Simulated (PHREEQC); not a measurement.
# Alkaline etch or developer

A solution holds 0.013 mol LiOH, 0.0014 mol H4SiO4 and 0.0005 mol Na2CO3 per kg of water, at 25 °C. Closed to the air; pH follows from the charge balance.

All values are PHREEQC results (ion-association model, wateq4f.dat), not measurements.

Q: Give the saturation index SI = log(IAP/K) of Quartz (SiO2), SiO2(a) (SiO2), Chalcedony (SiO2), before anything precipitates. Which could form?

A: Quartz -1.14; SiO2(a) -2.41; Chalcedony -1.57. All of them are undersaturated. (pH 12.01.)

A positive SI says that a solid can form, not how fast.
